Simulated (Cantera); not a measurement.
What does this Cantera script print?

```python
import numpy as np
import cantera as ct

gas_names = """
    O2
""".split()
cond_names = """
    NbO(s) NbO(L) NbO2(I) NbO2(II) NbO2(III) NbO2(L)
""".split()


# ... load() reads the species with a 1 bar reference pressure and builds the phases ...
species = {s.name: s for s in load("nasa_gas.yaml", gas_names) + load("nasa_condensed.yaml", cond_names)}
# Each term lists the table entries of one substance; the one whose range holds T is used.
reactions = {
    '2 NbO + O2(g) = 2 NbO2':
        [(-2, ['NbO(s)', 'NbO(L)']), (-1, ['O2']), (2, ['NbO2(I)', 'NbO2(II)', 'NbO2(III)', 'NbO2(L)'])],
}


def pick(names, T):
    return next(species[n] for n in names if species[n].thermo.min_temp <= T <= species[n].thermo.max_temp)


results = []
for label, terms in reactions.items():
    print(label)
    print("     T/K   dH/kJ  dS/(J/K)   dG/kJ   log10 K")
    for T in [400, 450, 500, 550, 600, 650, 700, 750, 800]:
        used = [(nu, pick(names, T)) for nu, names in terms]
        dH = sum(nu * s.thermo.h(T) for nu, s in used) / 1e6
        dS = sum(nu * s.thermo.s(T) for nu, s in used) / 1e3
        dG = dH - T * dS / 1e3
        logK = -dG * 1e6 / (ct.gas_constant * T * np.log(10))
        results.append((label, T, dH, dS, dG, logK, [s.name for _, s in used]))
        print(f"{T:8g} {dH:8.1f} {dS:8.1f} {dG:8.1f} {logK:8.2f}")
```

Output:

```
2 NbO + O2(g) = 2 NbO2
     T/K   dH/kJ  dS/(J/K)   dG/kJ   log10 K
     400   -749.8   -186.1   -675.4    88.20
     450   -749.3   -184.8   -666.1    77.32
     500   -748.6   -183.5   -656.9    68.63
     550   -748.0   -182.1   -647.8    61.52
     600   -747.2   -180.8   -638.7    55.60
     650   -746.4   -179.5   -629.7    50.60
     700   -745.4   -178.1   -620.8    46.32
     750   -744.4   -176.6   -611.9    42.61
     800   -743.1   -175.0   -603.1    39.38
```

Source: NASA polynomial tables (part measured, part estimated), evaluated in Cantera. NbO: taken at fixed stoichiometry. Condensed species are held in their standard states even where they would react or evaporate.
